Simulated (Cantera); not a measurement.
**Reactions in the system Cu-F-N-O**

Source: NASA polynomial tables (part measured, part estimated), evaluated in Cantera. Values are per mole of reaction as written; species without (g) are pure solids or liquids, kept so even where they would boil at 1 bar.

CuF₂(g) + N₂O(g) → 2 N(g) + CuO + 2 F(g)

```tsv
T (K)	ΔH° (kJ)	ΔS° (J/K)	ΔG° (kJ)	log10 K
423	1138.5	193.9	1056.5	-130.46
498	1141.3	200.0	1041.7	-109.26
573	1143.9	204.9	1026.5	-93.58
648	1146.3	208.9	1011.0	-81.49
723	1148.7	212.3	995.2	-71.90
798	1150.9	215.2	979.2	-64.09
873	1153.1	217.8	962.9	-57.61
948	1155.2	220.2	946.5	-52.15
1023	1157.3	222.3	929.9	-47.48
1098	1159.3	224.2	913.2	-43.44
```

2 F₂(g) + N₂(g) + Cu₂O → 2 CuF₂ + N₂O(g)

| T (K) | ΔH° (kJ) | ΔS° (J/K) | ΔG° (kJ) | log10 K |
|---|---|---|---|---|
| 423 | -822.9 | -307.4 | -692.9 | 85.56 |
| 498 | -820.6 | -302.6 | -670.0 | 70.27 |
| 573 | -818.1 | -297.7 | -647.5 | 59.02 |
| 648 | -815.2 | -293.0 | -625.3 | 50.41 |
| 723 | -812.0 | -288.4 | -603.5 | 43.60 |
| 798 | -808.7 | -284.1 | -582.1 | 38.10 |
| 873 | -805.3 | -280.0 | -560.9 | 33.56 |
| 948 | -801.8 | -276.1 | -540.0 | 29.76 |
| 1023 | -798.3 | -272.5 | -519.5 | 26.52 |
| 1098 | -794.6 | -269.1 | -499.2 | 23.75 |

2 NO(g) + 2 CuF₂ → N₂(g) + 2 F₂(g) + 2 CuO

```csv
T (K),ΔH° (kJ),ΔS° (J/K),ΔG° (kJ),log10 K
423,581.2,100.7,538.7,-66.51
498,579.9,97.7,531.2,-55.72
573,578.3,94.7,524.0,-47.77
648,576.5,91.8,517.0,-41.67
723,574.5,88.9,510.2,-36.86
798,572.4,86.1,503.7,-32.97
873,570.2,83.5,497.3,-29.75
948,567.9,81.0,491.1,-27.06
1023,565.6,78.6,485.2,-24.77
1098,563.2,76.4,479.3,-22.80
```
